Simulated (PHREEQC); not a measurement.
PHREEQC input (ion-association model, phreeqc.dat):

```
SOLUTION 1
  temp 25
  units mol/kgw
  pH 7 charge
  F 0.22714
  Si 0.026
  B 3.5e-05
  Cl 6.4e-05
END
```

Output (species under 1e-10 mol/kgw left out):

```
Initial solution 1.

-----------------------------Solution composition------------------------------

	Elements           Molality       Moles

	B                 3.500e-05   3.500e-05
	Cl                6.400e-05   6.400e-05
	F                 2.271e-01   2.271e-01
	Si                2.600e-02   2.600e-02

----------------------------Description of solution----------------------------

                                       pH  =   1.348      Charge balance
                                       pe  =   4.000
    Specific Conductance (µS/cm,  25°C)  = 15985
                        Density (g/cm³)  =   1.00020
                               Volume (L)  =   1.00497
                        Activity of water  =   0.997
                 Ionic strength (mol/kgw)  =   7.979e-02
                       Mass of water (kg)  =   1.000e+00
                 Total alkalinity (eq/kg)  =  -2.272e-01
                       Temperature (°C)  =  25.00
                  Electrical balance (eq)  =   2.220e-16
 Percent error, 100*(Cat-|An|)/(Cat+|An|)  =   0.00
                               Iterations  =  11
                                  Total H  = 1.111355e+02
                                  Total O  = 5.550622e+01

----------------------------Distribution of species----------------------------

                                               Log       Log       Log    mole V
   Species          Molality    Activity  Molality  Activity     Gamma  cm³/mol

   H+              5.379e-02   4.490e-02    -1.269    -1.348    -0.079      0.00
   H2O             5.551e+01   9.974e-01     1.744    -0.001     0.000     18.07
B             3.500e-05
   BF4-            3.481e-05   2.764e-05    -4.458    -4.558    -0.100     (0)
   BF3OH-          1.820e-07   1.445e-07    -6.740    -6.840    -0.100     (0)
   BF2(OH)2-       3.536e-09   2.808e-09    -8.452    -8.552    -0.100     (0)
   H3BO3           1.320e-09   1.344e-09    -8.880    -8.872     0.008     39.23
Cl            6.400e-05
   Cl-             6.400e-05   5.009e-05    -4.194    -4.300    -0.106     18.31
F             2.271e-01
   HF              6.895e-02   7.023e-02    -1.161    -1.153     0.008     12.50
   SiF6-2          2.600e-02   1.050e-02    -1.585    -1.979    -0.394     43.52
   F-              1.340e-03   1.043e-03    -2.873    -2.982    -0.109     -1.08
   HF2-            3.540e-04   2.811e-04    -3.451    -3.551    -0.100     22.30
   BF4-            3.481e-05   2.764e-05    -4.458    -4.558    -0.100     (0)
   BF3OH-          1.820e-07   1.445e-07    -6.740    -6.840    -0.100     (0)
   BF2(OH)2-       3.536e-09   2.808e-09    -8.452    -8.552    -0.100     (0)
Si            2.600e-02
   SiF6-2          2.600e-02   1.050e-02    -1.585    -1.979    -0.394     43.52
   H4SiO4          1.289e-09   1.313e-09    -8.890    -8.882     0.008     52.08

------------------------------Saturation indices-------------------------------

  Phase               SI** log IAP   log K(298 K,   1 atm)

  Chalcedony       -5.33     -8.88   -3.55  SiO2
  H2(g)           -10.74    -13.85   -3.10  H2
  H2O(g)           -1.50     -0.00    1.50  H2O
  O2(g)           -61.80    -64.69   -2.89  O2
  Quartz           -4.90     -8.88   -3.98  SiO2
  SiO2(a)          -6.17     -8.88   -2.71  SiO2

**For a gas, SI = log10(fugacity). Fugacity = pressure * phi / 1 atm.
  For ideal gases, phi = 1.
```

No solid was allowed to form. SiF6-2 is the database's only silicon fluoride. Real BF4- forms and hydrolyses slowly; the run takes it at equilibrium. Rows of some solids may be left out of the saturation table. The pe isn't typed and stays at its default of 4, so the indices of metals, sulfur and redox gases mean little. The printed conductance leaves out ions that have no diffusion coefficient in the database.
